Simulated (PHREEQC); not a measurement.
Dissolve 0.74 mol/kgw NaCl and 0.14 mol/kgw K2SO4 at 20 °C. Closed to the air; pH follows from the charge balance.

All values are PHREEQC results (Pitzer model, pitzer.dat), not measurements.

Give the saturation index SI = log(IAP/K) of Glaserite (NaK3(SO4)2), Sylvite (KCl), Thenardite (Na2SO4), Mirabilite (Na2SO4:10H2O), before anything precipitates. Which could form?

Glaserite -2.86; Sylvite -1.99; Thenardite -2.40; Mirabilite -1.34. All of them are undersaturated.

A positive SI says that a solid can form, not how fast.
